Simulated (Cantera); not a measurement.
A closed system holds: 1 mol CCl₄, 0.24 mol H₂, equilibrated at 100000 Pa.

Equilibrium computed with Cantera from the NASA thermochemical tables; the gas is ideal and each condensed phase is pure. Candidate condensed phases: C, C₆H₆, C₇H₈, C₈H₁₈; 91 gas species. Rates play no part. All values below are at 2225 K.

Base state: Cl 0.678, Cl₂ 0.180, HCl 0.142, C₂Cl₂ 0.000426, CCl₂ 4.64e-5 (mole fractions); condensed: C(graphite).

What changes in the equilibrium state with this change: 0.22 mol CH₄ added?


| species | before | after |
|---|---|---|
| Cl | 0.678 | 0.519 |
| HCl | 0.142 | 0.376 |
| Cl₂ | 0.180 | 0.105 |
| H₂ | 9.63e-7 | 1.16e-5 |
| H | 6.36e-6 | 2.20e-5 |
| C₂Cl₂ | 0.000426 | 0.000249 |
| C(graphite), mol | 0.997 | 1.22 |
